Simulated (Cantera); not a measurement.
Feed: 1 mol AlN, 0.12 mol H₂O, 8.2 mol N₂.

Cantera equilibrium calculation (NASA polynomials, part measured and part estimated; ideal gas, pure solids and liquids). Candidate condensed phases: Al, AlN, Al₂O₃, H₂O; 35 gas species. Mutual solubility and eutectic melting of coexisting phases are not modelled. Condensed phases not in the tables: aluminium oxynitride. Gases not in the tables: Al(OH)₃. The numbers say what is thermodynamically allowed, not how fast it happens.

What condenses at these points (T in °C, P in Pa): (1675, 18); (1675, 1); (1375, 100000); (1475, 18); (1375, 5600); (975, 18); (875, 18)?


| T (°C) | P in Pa | condensed phases | Al condensed (%) |
|---|---|---|---|
| 1675 | 18 | gas only | 0.0 |
| 1675 | 1 | Al₂O₃ | 0.7 |
| 1375 | 100000 | AlN + Al₂O₃ | 100.0 |
| 1475 | 18 | AlN | 42.9 |
| 1375 | 5600 | AlN + Al₂O₃ | 100.0 |
| 975 | 18 | AlN + Al₂O₃ | 100.0 |
| 875 | 18 | AlN + Al₂O₃ | 100.0 |
